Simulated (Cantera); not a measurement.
Input (Python, Cantera) and output of one run.

```python
import numpy as np
import cantera as ct

gas_names = """
    F FO FO2 F2 F2O FS2F,fluorodisu H HF HNO HNO2 HNO3 HOF HO2 HSO3F H2 H2F2 H2O H2O2 H2S H2SO4 H3F3
    H4F4 H5F5 H6F6 H7F7 N NF NF2 NF3 NH NH2 NH3 NH2OH NO NO2 NO3 N2 N2H2 N2H4 N2O O OH O2 O3 S SF SF2
    SF3 SF4 SF5 SF6 SH SN SO SOF2 SO2 SO2F2 SO3 S2 S2F2,thiothiony S2O S8
""".split()
cond_names = """
    H2O(s) H2O(L) H2SO4(L) S(cr1) S(cr2) S(L)
""".split()


def load(file, names, dense=False):
    # The tables refer to 1 bar. Condensed volumes are neglected.
    table = {s.name: s for s in ct.Species.list_from_file(file)}
    out = []
    for n in names:
        d = dict(table[n].input_data)
        d["thermo"] = dict(d["thermo"], **{"reference-pressure": 1e5})
        if dense:
            d["equation-of-state"] = {"model": "constant-volume", "density": "1e6 g/cm^3"}
        out.append(ct.Species.from_dict(d))
    return out


gas = ct.Solution(thermo="ideal-gas", species=load("nasa_gas.yaml", gas_names))
cond = {s.name: ct.Solution(thermo="fixed-stoichiometry", species=[s], name=s.name)
        for s in load("nasa_condensed.yaml", cond_names, dense=True)}
atoms = {
    'SF6': {'S': 1, 'F': 6},
    'H2O': {'H': 2, 'O': 1},
    'N2': {'N': 2},
}
top_T = {}  # K; cautious upper limits of use, not melting points


def equilibrate(T, P, feed):
    n = {}
    for name, mol in feed.items():
        for a, k in atoms[name].items():
            n[a] = n.get(a, 0.0) + k * mol
    gas.TPX = T, P, n
    mass = sum(n.values()) * gas.mean_molecular_weight
    gas.equilibrate("TP")
    valid = [c for c in cond.values() if c.min_temp <= T <= top_T.get(c.name, c.max_temp)]
    mix = ct.Mixture([(gas, mass / gas.mean_molecular_weight)] + [(c, 0.0) for c in valid])
    mix.T, mix.P = T, P
    mix.equilibrate("TP", solver="vcs", rtol=1e-11, max_steps=5000)
    return mix


results = []
feed = {'SF6': 1, 'H2O': 4.7, 'N2': 1.4}  # mol
P = 100000  # Pa
for T in [1923, 2023, 2123, 2223, 2323, 2423, 2523, 2623, 2723]:
    mix = equilibrate(T, P, feed)
    results.append((T, P, feed, dict(zip(mix.species_names, mix.species_moles))))
    x = sorted(zip(gas.X, gas.species_names), reverse=True)
    print(f"T = {T:g} K  P = {P:g} Pa  gas = {mix.phase_moles(0):.4g} mol")
    print("   x: " + "  ".join(f"{s} {v:.3e}" for v, s in x if v > 1e-06))
    print("   condensed (mol): " + ("  ".join(f"{mix.phase(i).name} {mix.phase_moles(i):.4g}"
          for i in range(1, mix.n_phases) if mix.phase_moles(i) > 1e-12) or "none"))
```

Output:

```
T = 1923 K  P = 100000 Pa  gas = 10.6 mol
   x: HF 5.658e-01  H2O 1.596e-01  N2 1.314e-01  SO2 9.413e-02  O2 4.623e-02  OH 1.197e-03  NO 1.177e-03  SO3 1.424e-04  H2 1.169e-04  O 7.781e-05  SO 3.146e-05  F 1.464e-05  H 1.019e-05  H2F2 2.640e-06  NO2 1.096e-06
   condensed (mol): none
T = 2023 K  P = 100000 Pa  gas = 10.61 mol
   x: HF 5.656e-01  H2O 1.590e-01  N2 1.312e-01  SO2 9.409e-02  O2 4.589e-02  OH 1.972e-03  NO 1.555e-03  H2 2.543e-04  O 1.707e-04  SO3 1.062e-04  SO 8.015e-05  F 3.037e-05  H 3.029e-05  H2F2 2.456e-06  HO2 1.256e-06  NO2 1.214e-06
   condensed (mol): none
T = 2123 K  P = 100000 Pa  gas = 10.61 mol
   x: HF 5.652e-01  H2O 1.581e-01  N2 1.309e-01  SO2 9.395e-02  O2 4.547e-02  OH 3.095e-03  NO 1.998e-03  H2 5.136e-04  O 3.474e-04  SO 1.870e-04  SO3 8.135e-05  H 8.130e-05  F 5.890e-05  H2F2 2.302e-06  HO2 1.812e-06  NO2 1.328e-06
   condensed (mol): none
T = 2223 K  P = 100000 Pa  gas = 10.62 mol
   x: HF 5.646e-01  H2O 1.567e-01  N2 1.305e-01  SO2 9.365e-02  O2 4.499e-02  OH 4.650e-03  NO 2.505e-03  H2 9.714e-04  O 6.629e-04  SO 4.039e-04  H 1.997e-04  F 1.078e-04  SO3 6.369e-05  HO2 2.521e-06  H2F2 2.173e-06  NO2 1.439e-06
   condensed (mol): none
T = 2323 K  P = 100000 Pa  gas = 10.64 mol
   x: HF 5.636e-01  H2O 1.545e-01  N2 1.300e-01  SO2 9.310e-02  O2 4.448e-02  OH 6.725e-03  NO 3.075e-03  H2 1.732e-03  O 1.196e-03  SO 8.146e-04  H 4.532e-04  F 1.877e-04  SO3 5.077e-05  HO2 3.396e-06  H2F2 2.062e-06  S 1.956e-06  NO2 1.545e-06
   condensed (mol): none
T = 2423 K  P = 100000 Pa  gas = 10.67 mol
   x: HF 5.621e-01  H2O 1.514e-01  N2 1.294e-01  SO2 9.214e-02  O2 4.401e-02  OH 9.395e-03  NO 3.709e-03  H2 2.921e-03  O 2.055e-03  SO 1.543e-03  H 9.583e-04  F 3.134e-04  SO3 4.107e-05  S 6.744e-06  HO2 4.449e-06  H2F2 1.963e-06  SH 1.799e-06  NO2 1.650e-06
   condensed (mol): none
T = 2523 K  P = 100000 Pa  gas = 10.71 mol
   x: HF 5.598e-01  H2O 1.470e-01  N2 1.285e-01  SO2 9.057e-02  O2 4.368e-02  OH 1.272e-02  H2 4.672e-03  NO 4.408e-03  O 3.389e-03  SO 2.754e-03  H 1.900e-03  F 5.047e-04  SO3 3.358e-05  S 2.088e-05  HO2 5.684e-06  SH 5.293e-06  H2F2 1.872e-06  NO2 1.754e-06
   condensed (mol): none
T = 2623 K  P = 100000 Pa  gas = 10.77 mol
   x: HF 5.564e-01  H2O 1.410e-01  N2 1.274e-01  SO2 8.812e-02  O2 4.358e-02  OH 1.672e-02  H2 7.091e-03  O 5.392e-03  NO 5.174e-03  SO 4.639e-03  H 3.547e-03  F 7.891e-04  S 5.835e-05  SO3 2.765e-05  SH 1.400e-05  HO2 7.105e-06  NO2 1.864e-06  H2F2 1.787e-06
   condensed (mol): none
T = 2723 K  P = 100000 Pa  gas = 10.85 mol
   x: HF 5.516e-01  H2O 1.332e-01  N2 1.260e-01  SO2 8.454e-02  O2 4.379e-02  OH 2.137e-02  H2 1.021e-02  O 8.322e-03  SO 7.376e-03  H 6.258e-03  NO 6.013e-03  F 1.204e-03  S 1.478e-04  SH 3.331e-05  SO3 2.281e-05  HO2 8.701e-06  S2 2.035e-06  H2S 2.030e-06  NO2 1.984e-06  H2F2 1.702e-06  SF 1.125e-06
   condensed (mol): none
```

Equilibrium computed with Cantera from the NASA thermochemical tables; the gas is ideal and each condensed phase is pure.
